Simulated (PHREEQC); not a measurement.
NH3 is added in steps, without added water, to 1 kg of water holding 1.4 mmol/kgw HF, 0.63 mmol/kgw NH4F, 3 mmol/kgw H2SiF6 and 0.049 mmol/kgw HCl, at 25 °C. Oxygen alone is held at its pressure in air (log pO2 = -0.68). No CO2 enters from the air. The run lets Chalcedony precipitate or redissolve, and no other solid.

Base run: PHREEQC, ion-association model, wateq4f.dat. Each further column changes one thing. The table gives HF (mol/kgw).

```tsv
NH3 added (mol)	base	NH4F replaced by NH4BF4 at the same molality	diluted 2-fold with water	HCl from 4.9e-05 to 4.41e-05 mol/kgw	no solid may form
0	0.00325	0.00343	0.00231	0.00324	0.00323
0.002325	0.00281	0.00305	0.00166	0.00281	0.00281
0.00465	0.00219	0.00250	0.000980	0.00219	0.00219
0.006975	0.00138	0.00169	0.000599	0.00138	0.00134
0.0093	0.000922	0.00103	0.000250	0.000921	0.000750
0.01162	0.000683	0.000753	3.71e-8	0.000683	0.000484
0.01395	0.000528	0.000587	1.67e-8	0.000528	0.000341
0.01705	0.000359	0.000426	9.67e-9	0.000358	0.000213
0.01937	6.64e-5	0.000308	7.36e-9	6.29e-5	5.50e-5
0.0217	1.15e-7	8.80e-7	5.94e-9	1.15e-7	1.21e-7
0.02403	5.68e-8	1.19e-7	4.99e-9	5.67e-8	5.97e-8
0.02635	3.77e-8	6.36e-8	4.30e-9	3.77e-8	3.97e-8
0.02867	2.82e-8	4.34e-8	3.78e-9	2.82e-8	2.98e-8
0.031	2.25e-8	3.29e-8	3.37e-9	2.25e-8	2.38e-8
```

SiF6-2 is the database's only silicon fluoride. Real BF4- forms and hydrolyses slowly; the run takes it at equilibrium. In at least one series the solution becomes supersaturated in solids that the run did not let form, among them Chalcedony.
